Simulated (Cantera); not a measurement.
**Reactions in the system H-N-Nb-O**

Cantera with NASA thermochemical tables; ideal gases at 1 bar, condensed phases pure. Values are per mole of reaction as written; species without (g) are pure solids or liquids, kept so even where they would boil at 1 bar. NbO: taken at fixed stoichiometry.

NO2(g) + 3 H(g) + 2 NbO ⇌ 2 NbO2(g) + NH3(g)

```json
[
 {"T (K)": "1925", "ΔH° (kJ)": "-379.9", "ΔS° (J/K)": "-37.2", "ΔG° (kJ)": "-308.3", "log10 K": "8.37", "condensed phases": "NbO(s)"},
 {"T (K)": "2025", "ΔH° (kJ)": "-385.3", "ΔS° (J/K)": "-39.9", "ΔG° (kJ)": "-304.4", "log10 K": "7.85", "condensed phases": "NbO(s)"},
 {"T (K)": "2125", "ΔH° (kJ)": "-390.8", "ΔS° (J/K)": "-42.6", "ΔG° (kJ)": "-300.3", "log10 K": "7.38", "condensed phases": "NbO(s)"},
 {"T (K)": "2225", "ΔH° (kJ)": "-567.2", "ΔS° (J/K)": "-122.4", "ΔG° (kJ)": "-294.7", "log10 K": "6.92", "condensed phases": "NbO(l)"},
 {"T (K)": "2325", "ΔH° (kJ)": "-572.9", "ΔS° (J/K)": "-124.9", "ΔG° (kJ)": "-282.4", "log10 K": "6.34", "condensed phases": "NbO(l)"},
 {"T (K)": "2425", "ΔH° (kJ)": "-578.5", "ΔS° (J/K)": "-127.3", "ΔG° (kJ)": "-269.8", "log10 K": "5.81", "condensed phases": "NbO(l)"},
 {"T (K)": "2525", "ΔH° (kJ)": "-584.1", "ΔS° (J/K)": "-129.6", "ΔG° (kJ)": "-256.9", "log10 K": "5.31", "condensed phases": "NbO(l)"},
 {"T (K)": "2625", "ΔH° (kJ)": "-589.6", "ΔS° (J/K)": "-131.7", "ΔG° (kJ)": "-243.8", "log10 K": "4.85", "condensed phases": "NbO(l)"},
 {"T (K)": "2725", "ΔH° (kJ)": "-595.1", "ΔS° (J/K)": "-133.8", "ΔG° (kJ)": "-230.6", "log10 K": "4.42", "condensed phases": "NbO(l)"},
 {"T (K)": "2825", "ΔH° (kJ)": "-600.6", "ΔS° (J/K)": "-135.8", "ΔG° (kJ)": "-217.1", "log10 K": "4.01", "condensed phases": "NbO(l)"},
 {"T (K)": "2925", "ΔH° (kJ)": "-606.1", "ΔS° (J/K)": "-137.7", "ΔG° (kJ)": "-203.4", "log10 K": "3.63", "condensed phases": "NbO(l)"}
]
```
